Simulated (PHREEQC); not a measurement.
Make-up at 25 °C: 14 mmol/kgw SrCl2 and 2.7 mmol/kgw Na2SO4. Closed to the air; pH follows from the charge balance.

The numbers come from PHREEQC with the ion-association model, wateq4f.dat.

| quantity | before | after |
|---|---|---|
| ionic strength (mol/kgw) | 0.0461 | 0.0428 |
| Sr+2 (mol/kgw) | 0.0130 | 0.0138 |
| SrSO4 (mol/kgw) | 0.000979 | 0.000209 |
| NaSO4- (mol/kgw) | 2.15e-5 | 8.55e-7 |
| SI of Celestite (SrSO4) | +1.34 | +0.67 |
| SI of Halite (NaCl) | -5.57 | -6.27 |

Task: Which change was made?
(A) Na2SO4 from 0.0027 to 0.00054 mol/kgw
(B) diluted 5-fold with water
(C) diluted 10-fold with water
(D) Na2SO4 from 0.0027 to 0.00135 mol/kgw

Result: A, Na2SO4 from 0.0027 to 0.00054 mol/kgw

This is a speciation only: nothing precipitates in the calculation. Some of these states are supersaturated (in Celestite, for instance).
